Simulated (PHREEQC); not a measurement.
PHREEQC input (ion-association model, wateq4f.dat):

```
SOLUTION 1
  temp 20
  units mol/kgw
  pH 7 charge
  S(6) 0.0137
  Ni 0.0017
  Mg 0.012
  C(4) 0.0007
  Na 0.0687
  Cl 0.068
END
```

Output (species under 1e-10 mol/kgw left out):

```
Initial solution 1.

-----------------------------Solution composition------------------------------

	Elements           Molality       Moles

	C(4)              7.000e-04   7.000e-04
	Cl                6.800e-02   6.800e-02
	Mg                1.200e-02   1.200e-02
	Na                6.870e-02   6.870e-02
	Ni                1.700e-03   1.700e-03
	S(6)              1.370e-02   1.370e-02

----------------------------Description of solution----------------------------

                                       pH  =   6.628      Charge balance
                                       pe  =   4.000
                        Activity of water  =   0.997
                 Ionic strength (mol/kgw)  =   1.088e-01
                       Mass of water (kg)  =   1.000e+00
                 Total alkalinity (eq/kg)  =   7.000e-04
                       Total CO2 (mol/kg)  =   7.000e-04
                       Temperature (°C)  =  20.00
                  Electrical balance (eq)  =   6.899e-12
 Percent error, 100*(Cat-|An|)/(Cat+|An|)  =   0.00
                               Iterations  =  10
                                  Total H  = 1.110128e+02
                                  Total O  = 5.556296e+01

----------------------------Distribution of species----------------------------

                                               Log       Log       Log    mole V
   Species          Molality    Activity  Molality  Activity     Gamma  cm³/mol

   H+              2.864e-07   2.357e-07    -6.543    -6.628    -0.085      0.00
   OH-             3.796e-08   2.872e-08    -7.421    -7.542    -0.121     (0)
   H2O             5.551e+01   9.973e-01     1.744    -0.001     0.000     18.05
C(4)          7.000e-04
   HCO3-           3.503e-04   2.749e-04    -3.456    -3.561    -0.105     (0)
   CO2             1.526e-04   1.565e-04    -3.816    -3.805     0.011     (0)
   NiCO3           1.523e-04   1.562e-04    -3.817    -3.806     0.011     (0)
   NiHCO3+         2.092e-05   1.628e-05    -4.679    -4.788    -0.109     (0)
   MgHCO3+         1.545e-05   1.182e-05    -4.811    -4.928    -0.116     (0)
   NaHCO3          7.935e-06   8.136e-06    -5.100    -5.090     0.011     (0)
   MgCO3           1.586e-07   1.626e-07    -6.800    -6.789     0.011     (0)
   CO3-2           1.296e-07   4.911e-08    -6.887    -7.309    -0.421     (0)
   NaCO3-          4.747e-08   3.725e-08    -7.324    -7.429    -0.105     (0)
   Ni(CO3)2-2      3.636e-08   1.333e-08    -7.439    -7.875    -0.436     (0)
Cl            6.800e-02
   Cl-             6.791e-02   5.158e-02    -1.168    -1.287    -0.119     (0)
   NiCl+           7.143e-05   5.558e-05    -4.146    -4.255    -0.109     (0)
   NiCl2           1.015e-05   1.041e-05    -4.993    -4.983     0.011     (0)
Mg            1.200e-02
   Mg+2            9.341e-03   3.746e-03    -2.030    -2.426    -0.397     (0)
   MgSO4           2.644e-03   2.711e-03    -2.578    -2.567     0.011     (0)
   MgHCO3+         1.545e-05   1.182e-05    -4.811    -4.928    -0.116     (0)
   MgCO3           1.586e-07   1.626e-07    -6.800    -6.789     0.011     (0)
   MgOH+           4.556e-08   3.636e-08    -7.341    -7.439    -0.098     (0)
Na            6.870e-02
   Na+             6.755e-02   5.264e-02    -1.170    -1.279    -0.108     (0)
   NaSO4-          1.145e-03   8.987e-04    -2.941    -3.046    -0.105     (0)
   NaHCO3          7.935e-06   8.136e-06    -5.100    -5.090     0.011     (0)
   NaCO3-          4.747e-08   3.725e-08    -7.324    -7.429    -0.105     (0)
Ni            1.700e-03
   Ni+2            1.170e-03   4.290e-04    -2.932    -3.368    -0.436     (0)
   NiSO4           2.747e-04   2.817e-04    -3.561    -3.550     0.011     (0)
   NiCO3           1.523e-04   1.562e-04    -3.817    -3.806     0.011     (0)
   NiCl+           7.143e-05   5.558e-05    -4.146    -4.255    -0.109     (0)
   NiHCO3+         2.092e-05   1.628e-05    -4.679    -4.788    -0.109     (0)
   NiCl2           1.015e-05   1.041e-05    -4.993    -4.983     0.011     (0)
   NiOH+           2.252e-07   1.752e-07    -6.647    -6.756    -0.109     (0)
   Ni(SO4)2-2      1.517e-07   5.560e-08    -6.819    -7.255    -0.436     (0)
   Ni(CO3)2-2      3.636e-08   1.333e-08    -7.439    -7.875    -0.436     (0)
   Ni(OH)2         7.489e-10   7.679e-10    -9.126    -9.115     0.011     (0)
S(6)          1.370e-02
   SO4-2           9.636e-03   3.518e-03    -2.016    -2.454    -0.438     (0)
   MgSO4           2.644e-03   2.711e-03    -2.578    -2.567     0.011     (0)
   NaSO4-          1.145e-03   8.987e-04    -2.941    -3.046    -0.105     (0)
   NiSO4           2.747e-04   2.817e-04    -3.561    -3.550     0.011     (0)
   Ni(SO4)2-2      1.517e-07   5.560e-08    -6.819    -7.255    -0.436     (0)
   HSO4-           9.383e-08   7.246e-08    -7.028    -7.140    -0.112     (0)

------------------------------Saturation indices-------------------------------

  Phase               SI** log IAP   log K(293 K,   1 atm)

  Brucite          -6.35     10.83   17.18  Mg(OH)2
  Bunsenite        -2.86      9.89   12.75  NiO
  CO2(g)           -2.40     -3.81   -1.41  CO2
  Epsomite         -2.71     -4.89   -2.18  MgSO4:7H2O
  H2(g)           -21.26    -24.38   -3.13  H2
  H2O(g)           -1.64     -0.00    1.64  H2O
  Halite           -4.14     -2.57    1.57  NaCl
  Magnesite        -1.78     -9.74   -7.95  MgCO3
  Mirabilite       -3.67     -5.02   -1.35  Na2SO4:10H2O
  Morenosite       -3.43     -5.83   -2.40  NiSO4:7H2O
  Nahcolite        -4.25     -4.84   -0.59  NaHCO3
  Natron           -8.37     -9.88   -1.51  Na2CO3:10H2O
  Ni(OH)2          -0.53      9.89   10.42  Ni(OH)2
  Ni4(OH)6SO4      -8.17     23.83   32.00  Ni4(OH)6SO4
  O2(g)           -42.40    -45.26   -2.85  O2
  Retgersite       -3.77     -5.83   -2.05  NiSO4:6H2O
  Thenardite       -4.84     -5.01   -0.17  Na2SO4
  Thermonatrite   -10.03     -9.87    0.16  Na2CO3:H2O
  Trona           -14.14    -14.71   -0.57  NaHCO3:Na2CO3:2H2O

**For a gas, SI = log10(fugacity). Fugacity = pressure * phi / 1 atm.
  For ideal gases, phi = 1.
```

This is a speciation only: nothing precipitates in the calculation. Rows of some solids may be left out of the saturation table. The pe isn't typed and stays at its default of 4, so the indices of metals, sulfur and redox gases mean little.
